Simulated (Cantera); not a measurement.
Cantera run:

```python
import numpy as np
import cantera as ct

gas_names = """
    C CCL CCLF3 CCL2 CCL2F2 CCL3 CCL3F CCL4 CF CF2 CF3 CF4 CH CHCL CHCLF2 CHCL2F CHCL3 CHF3 CH2 CH2CLF
    CH2CL2 CH2F2 CH3 CH3CL CH3F CH4 C2 C2CL2 C2CL4 C2CL6 C2F2 C2F4 C2H C2HCL C2HF C2H2,acetylene
    C2H2,vinylidene C2H3,vinyl C2H4 C2H5 C2H6 C3 C3H3,propargyl C3H4,allene C3H4,propyne C3H4,cyclo-
    C3H5,allyl C3H6,propylene C3H6,cyclo- C3H7,n-propyl C3H7,i-propyl C3H8 C4 C4H2 C4H4,1,3-cyclo-
    C4H6,butadiene C4H6,2-butyne C4H6,cyclo- C4H8,1-butene C4H8,cis2-buten C4H8,tr2-butene
    C4H8,isobutene C4H8,cyclo- C4H9,n-butyl C4H9,i-butyl C4H9,s-butyl C4H9,t-butyl C4H10,isobutane
    C4H10,n-butane C5 C5H6,1,3cyclo- C5H8,cyclo- C5H10,1-pentene C5H10,cyclo- C5H11,pentyl
    C5H11,t-pentyl C5H12,n-pentane C5H12,i-pentane CH3C(CH3)2CH3 C6H2 C6H5,phenyl C6H6 C6H10,cyclo-
    C6H12,1-hexene C6H12,cyclo- C6H13,n-hexyl C7H7,benzyl C7H8 C7H14,1-heptene C7H15,n-heptyl
    C7H16,n-heptane C8H8,styrene C8H10,ethylbenz C8H16,1-octene C8H17,n-octyl C8H18,isooctane
    C8H18,n-octane C9H19,n-nonyl C10H8,naphthale C10H21,n-decyl C12H9,o-bipheny C12H10,bipheny CL CLF
    CLF3 CL2 F F2 H HCL HF H2 H2F2 H3F3 H4F4 H5F5 H6F6 H7F7
""".split()
cond_names = """
    C(gr) C6H6(L) C7H8(L) C8H18(L),n-octa
""".split()


def load(file, names, dense=False):
    # The tables refer to 1 bar. Condensed volumes are neglected.
    table = {s.name: s for s in ct.Species.list_from_file(file)}
    out = []
    for n in names:
        d = dict(table[n].input_data)
        d["thermo"] = dict(d["thermo"], **{"reference-pressure": 1e5})
        if dense:
            d["equation-of-state"] = {"model": "constant-volume", "density": "1e6 g/cm^3"}
        out.append(ct.Species.from_dict(d))
    return out


gas = ct.Solution(thermo="ideal-gas", species=load("nasa_gas.yaml", gas_names))
cond = {s.name: ct.Solution(thermo="fixed-stoichiometry", species=[s], name=s.name)
        for s in load("nasa_condensed.yaml", cond_names, dense=True)}
atoms = {
    'c-C4F8': {'C': 4, 'F': 8},
    'HCl': {'H': 1, 'CL': 1},
}
top_T = {'C(gr)': 4500}  # K; cautious upper limits of use, not melting points


def equilibrate(T, P, feed):
    n = {}
    for name, mol in feed.items():
        for a, k in atoms[name].items():
            n[a] = n.get(a, 0.0) + k * mol
    gas.TPX = T, P, n
    mass = sum(n.values()) * gas.mean_molecular_weight
    gas.equilibrate("TP")
    valid = [c for c in cond.values() if c.min_temp <= T <= top_T.get(c.name, c.max_temp)]
    mix = ct.Mixture([(gas, mass / gas.mean_molecular_weight)] + [(c, 0.0) for c in valid])
    mix.T, mix.P = T, P
    mix.equilibrate("TP", solver="vcs", rtol=1e-11, max_steps=5000)
    return mix


results = []
T = 1573.15  # K
P = 10000  # Pa
for m in [0.29, 0.38, 0.48, 0.62, 0.79, 1, 1.3, 1.7, 2.1, 2.7]:
    feed = {'c-C4F8': 1, 'HCl': m}  # mol
    mix = equilibrate(T, P, feed)
    results.append((T, P, feed, dict(zip(mix.species_names, mix.species_moles))))

top = {s: max(r[3][s] / sum(r[3][g] for g in gas_names) for r in results) for s in gas_names}
cols = sorted((s for s in top if top[s] > 1e-05), key=lambda s: -top[s])[:7]
seen = [c for c in cond_names if any(r[3].get(c, 0) > 1e-12 for r in results)]
print("log10 of partial pressures in bar; condensed amounts in mol")
print(f"{'n(HCl)':>10s}" + "".join(f"{s[:9]:>10s}" for s in cols + seen))
for T, P, feed, n in results:
    ng = sum(n[g] for g in gas_names)
    print(f"{feed['HCl']:10.4g}" + "".join(f"{np.log10(max(n[s] / ng * P / 1e5, 1e-99)):10.3f}" for s in cols)
          + "".join(f"{n.get(c, 0):10.4g}" for c in seen))
```

It prints:

```
log10 of partial pressures in bar; condensed amounts in mol
    n(HCl)       CF4        HF       CL2        CL       HCL     CCLF3       CF2     C(gr)
      0.29    -1.100    -1.953    -2.580    -2.319    -3.048    -2.973    -4.467      2.06
      0.38    -1.127    -1.862    -2.456    -2.257    -2.889    -2.931    -4.481     2.079
      0.48    -1.155    -1.788    -2.357    -2.208    -2.758    -2.902    -4.495     2.099
      0.62    -1.191    -1.712    -2.257    -2.158    -2.623    -2.880    -4.513     2.128
      0.79    -1.233    -1.646    -2.171    -2.115    -2.503    -2.868    -4.534     2.162
         1    -1.282    -1.587    -2.095    -2.077    -2.395    -2.867    -4.558     2.204
       1.3    -1.346    -1.529    -2.021    -2.040    -2.283    -2.877    -4.590     2.263
       1.7    -1.423    -1.477    -1.955    -2.007    -2.178    -2.903    -4.629      2.34
       2.1    -1.494    -1.441    -1.910    -1.985    -2.103    -2.934    -4.665     2.416
       2.7    -1.593    -1.406    -1.866    -1.962    -2.020    -2.985    -4.714     2.527
```

Method: chemical equilibrium by Gibbs-energy minimisation in Cantera with the NASA 1993 tables (ideal gas, pure condensed phases). The feed counts by its element totals alone. Gases not in the tables: C2F6 and larger saturated fluorocarbons.
